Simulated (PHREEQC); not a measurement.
PHREEQC input (ion-association model, wateq4f.dat):

```
SOLUTION 1
  temp 20
  units mol/kgw
  pH 7 charge
  C(4) 0.039
  K 0.318
  S(6) 0.120055
  Cu(2) 5.5e-05
END
```

Output (species under 1e-08 mol/kgw left out):

```
Initial solution 1.

-----------------------------Solution composition------------------------------

	Elements           Molality       Moles

	C(4)              3.900e-02   3.900e-02
	Cu(2)             5.500e-05   5.500e-05
	K                 3.180e-01   3.180e-01
	S(6)              1.201e-01   1.201e-01

----------------------------Description of solution----------------------------

                                       pH  =  11.224      Charge balance
                                       pe  =   4.000
                        Activity of water  =   0.992
                 Ionic strength (mol/kgw)  =   4.084e-01
                       Mass of water (kg)  =   1.000e+00
                 Total alkalinity (eq/kg)  =   7.800e-02
                       Total CO2 (mol/kg)  =   3.900e-02
                       Temperature (°C)  =  20.00
                  Electrical balance (eq)  =  -2.220e-16
 Percent error, 100*(Cat-|An|)/(Cat+|An|)  =  -0.00
                               Iterations  =  11
                                  Total H  = 1.110161e+02
                                  Total O  = 5.610528e+01

----------------------------Distribution of species----------------------------

                                               Log       Log       Log    mole V
   Species          Molality    Activity  Molality  Activity     Gamma  cm³/mol

   OH-             1.735e-03   1.129e-03    -2.761    -2.947    -0.187     (0)
   H2O             5.551e+01   9.924e-01     1.744    -0.003     0.000     18.05
C(4)          3.900e-02
   CO3-2           3.715e-02   9.189e-03    -1.430    -2.037    -0.607     (0)
   HCO3-           1.846e-03   1.302e-03    -2.734    -2.886    -0.152     (0)
   Cu(CO3)2-2      2.032e-07   5.848e-08    -6.692    -7.233    -0.541     (0)
   CO2             1.716e-08   1.885e-08    -7.766    -7.725     0.041     (0)
Cu(2)         5.500e-05
   Cu(OH)2         5.391e-05   5.923e-05    -4.268    -4.227     0.041     (0)
   Cu(OH)3-        8.106e-07   5.937e-07    -6.091    -6.226    -0.135     (0)
   Cu(CO3)2-2      2.032e-07   5.848e-08    -6.692    -7.233    -0.541     (0)
   Cu(OH)4-2       6.847e-08   1.971e-08    -7.164    -7.705    -0.541     (0)
K             3.180e-01
   K+              2.846e-01   1.879e-01    -0.546    -0.726    -0.180     (0)
   KSO4-           3.339e-02   2.355e-02    -1.476    -1.628    -0.152     (0)
S(6)          1.201e-01
   SO4-2           8.666e-02   1.950e-02    -1.062    -1.710    -0.648     (0)
   KSO4-           3.339e-02   2.355e-02    -1.476    -1.628    -0.152     (0)

------------------------------Saturation indices-------------------------------

  Phase               SI** log IAP   log K(293 K,   1 atm)

  Antlerite        -4.08      4.21    8.29  Cu3(OH)4SO4
  Azurite          -3.98      0.15    4.14  Cu3(OH)2(CO3)2
  Brochantite      -1.68     13.66   15.34  Cu4(OH)6SO4
  Chalcanthite    -12.06    -14.72   -2.66  CuSO4:5H2O
  CO2(g)           -6.32     -7.72   -1.41  CO2
  Cu(OH)2           0.62      9.45    8.83  Cu(OH)2
  CuCO3            -5.40    -15.03   -9.63  CuCO3
  CuOCuSO4        -17.22     -5.24   11.97  CuO:CuSO4
  CuSO4           -17.94    -14.70    3.24  CuSO4
  H2(g)           -30.45    -33.58   -3.13  H2
  H2O(g)           -1.64     -0.00    1.64  H2O
  Langite          -3.63     13.65   17.29  Cu4(OH)6SO4:H2O
  Malachite        -0.60      4.80    5.40  Cu2(OH)2CO3
  O2(g)           -24.02    -26.87   -2.85  O2
  Tenorite          1.65      9.46    7.81  CuO

**For a gas, SI = log10(fugacity). Fugacity = pressure * phi / 1 atm.
  For ideal gases, phi = 1.
```

No solid was allowed to form. Examples of supersaturated solids here: Cu(OH)2, Tenorite (slow to form). Others may be too. The database's constant for dissolved Cu(OH)2 is higher than later reviews accept. Rows of some solids may be left out of the saturation table. The pe isn't typed and stays at its default of 4, so the indices of metals, sulfur and redox gases mean little.
